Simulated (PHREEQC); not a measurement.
Part of a PHREEQC output (ion-association model, phreeqc.dat) (species under 1e-09 mol/kgw left out):

```
Initial solution 1.

-----------------------------Solution composition------------------------------

	Elements           Molality       Moles

	Cu(2)             2.000e-01   2.000e-01
	N(5)              3.550e-02   3.550e-02
	S(6)              2.000e-01   2.000e-01

----------------------------Description of solution----------------------------

                                       pH  =   2.021      Charge balance
                                       pe  =   4.000
    Specific Conductance (µS/cm,  25°C)  = 19055
                        Density (g/cm³)  =   1.02911
                               Volume (L)  =   1.00491
                        Activity of water  =   0.994
                 Ionic strength (mol/kgw)  =   4.109e-01
                       Mass of water (kg)  =   1.000e+00
                 Total alkalinity (eq/kg)  =  -3.550e-02
                       Temperature (°C)  =  25.00
                  Electrical balance (eq)  =   1.012e-11
 Percent error, 100*(Cat-|An|)/(Cat+|An|)  =   0.00
                               Iterations  =   9
                                  Total H  = 1.110479e+02
                                  Total O  = 5.641272e+01

----------------------------Distribution of species----------------------------

                                               Log       Log       Log    mole V
   Species          Molality    Activity  Molality  Activity     Gamma  cm³/mol

   H+              1.235e-02   9.521e-03    -1.908    -2.021    -0.113      0.00
   H2O             5.551e+01   9.940e-01     1.744    -0.003     0.000     18.07
Cu(2)         2.000e-01
   Cu+2            1.054e-01   2.787e-02    -0.977    -1.555    -0.578    -25.51
   CuSO4           9.458e-02   1.040e-01    -1.024    -0.983     0.041     13.09
   CuOH+           4.378e-08   2.910e-08    -7.359    -7.536    -0.177     (0)
   Cu2(OH)2+2      1.301e-09   3.705e-10    -8.886    -9.431    -0.545     (0)
N(5)          3.550e-02
   NO3-            3.550e-02   2.238e-02    -1.450    -1.650    -0.200     30.10
S(6)          2.000e-01
   CuSO4           9.458e-02   1.040e-01    -1.024    -0.983     0.041     13.09
   SO4-2           8.226e-02   1.827e-02    -1.085    -1.738    -0.653     16.81
   HSO4-           2.315e-02   1.691e-02    -1.635    -1.772    -0.136     40.82

------------------------------Saturation indices-------------------------------

  Phase               SI** log IAP   log K(298 K,   1 atm)

  H2(g)           -12.09    -15.19   -3.10  H2
  H2O(g)           -1.51     -0.00    1.50  H2O
  O2(g)           -59.11    -62.00   -2.89  O2

**For a gas, SI = log10(fugacity). Fugacity = pressure * phi / 1 atm.
  For ideal gases, phi = 1.
```

Q: What share of the S does its main species hold, and what mean charge does dissolved S carry?

A: CuSO4 holds 47 % of the S; over all its species the charge per S is -0.94.

No solid was allowed to form. Complexes and solids missing from the database can't appear. Rows of some solids may be left out of the saturation table. The pe isn't typed and stays at its default of 4, so the indices of metals, sulfur and redox gases mean little.
